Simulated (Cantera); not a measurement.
Input (Python, Cantera):

```python
import numpy as np
import cantera as ct

gas = ct.Solution("gri30.yaml")
gas.TPX = 373, 530000, {'CH3OH': 1, 'O2': 1.9, 'N2': 7.14}
flame = ct.FreeFlame(gas, width=0.012)
flame.set_refine_criteria(ratio=3, slope=0.08, curve=0.16)
flame.transport_model = "mixture-averaged"
flame.solve(loglevel=0, auto=True)
z, T = flame.grid, flame.T
thick = (T[-1] - T[0]) / np.gradient(T, z).max()
show = ['CH3OH', 'O2', 'CO', 'CH2CO', 'H2O2', 'C2H6']
print(f"laminar burning velocity  {flame.velocity[0] * 100:.3f} cm/s")
print(f"burnt temperature         {T[-1]:.1f} K")
print(f"thermal thickness         {thick * 1e3:.4f} mm")
print(f"grid points               {len(z)}")
z0 = z[flame.heat_release_rate.argmax()]
print(f"{'z/mm':>9s}{'T/K':>9s}{'u/(m/s)':>9s}" + "".join(f"{s:>11s}" for s in show))
rows = []
for k in (-3, -2, -1.5, -1, -0.5, -0.25, 0, 0.25, 0.5, 1, 2, 4, 8):
    zz = z0 + k * thick
    rows.append([k * thick, np.interp(zz, z, T), np.interp(zz, z, flame.velocity),
                 *(np.interp(zz, z, flame.X[gas.species_index(s)]) for s in show)])
    print(f"{rows[-1][0] * 1e3:9.3f}{rows[-1][1]:9.1f}{rows[-1][2]:9.3f}" + "".join(f"{x:11.3e}" for x in rows[-1][3:]))
```

Result:

```
laminar burning velocity  21.624 cm/s
burnt temperature         2070.7 K
thermal thickness         0.1376 mm
grid points               128
     z/mm      T/K  u/(m/s)      CH3OH         O2         CO      CH2CO       H2O2       C2H6
   -0.413    373.7    0.217  9.951e-02  1.890e-01  1.472e-05  1.157e-11  5.540e-07  9.665e-13
   -0.275    378.1    0.220  9.928e-02  1.884e-01  1.114e-04  1.482e-10  4.209e-06  1.099e-11
   -0.206    396.2    0.231  9.852e-02  1.867e-01  5.223e-04  1.194e-09  1.972e-05  7.823e-11
   -0.138    500.5    0.294  9.328e-02  1.775e-01  3.044e-03  1.390e-08  1.127e-04  7.807e-10
   -0.069    907.8    0.547  6.541e-02  1.417e-01  1.431e-02  1.199e-07  4.856e-04  5.986e-09
   -0.034   1270.3    0.779  3.421e-02  1.081e-01  2.576e-02  2.692e-07  6.536e-04  1.299e-08
    0.000   1664.0    1.035  2.535e-03  7.042e-02  3.570e-02  4.092e-07  4.382e-05  1.522e-08
    0.034   1837.5    1.136  1.604e-06  5.175e-02  2.194e-02  2.426e-08  1.366e-06  2.358e-11
    0.069   1923.4    1.182  8.422e-10  4.508e-02  1.241e-02  5.214e-10  9.893e-07  3.567e-15
    0.138   2001.5    1.224  5.862e-13  4.071e-02  5.434e-03  6.801e-13  6.090e-07  8.478e-21
    0.275   2048.2    1.250  1.107e-16  3.864e-02  2.048e-03  8.303e-17  3.433e-07  2.616e-26
    0.550   2066.9    1.260  6.849e-18  3.797e-02  7.679e-04  1.429e-18  2.223e-07 -1.653e-29
    1.101   2070.5    1.262  1.472e-18  3.786e-02  5.100e-04  2.773e-19  1.987e-07  5.600e-30
```

Cantera simulation using GRI-Mech 3.0 (53 species, 325 reactions); the numbers are that mechanism's predictions, not measurements. GRI-Mech 3.0 was tuned for natural gas; its chemistry of methanol as a main component is partial and can be far from experiment. Burning velocities carry a grid error of a few per cent, more on coarse grids.
